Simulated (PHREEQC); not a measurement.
Dissolve 0.3 mol CdCl2, 0.00069 mol ZnCl2, 0.017 mol HCl and 0.2 mol NaCl per kg of water at 25 °C and 10 atm. It is in equilibrium with CO2 at log p = -1 (atm). Otherwise closed; pH follows from the charge balance.

Equilibrium calculation in PHREEQC: ion-association model, phreeqc.dat.

### Question
Give the saturation index SI = log(IAP/K) of Halite (NaCl), Otavite (CdCO3), before anything precipitates. Which could form?

### Answer
Halite -3.01; Otavite -5.62. All of them are undersaturated. (pH 1.88.)

A positive SI says that a solid can form, not how fast.
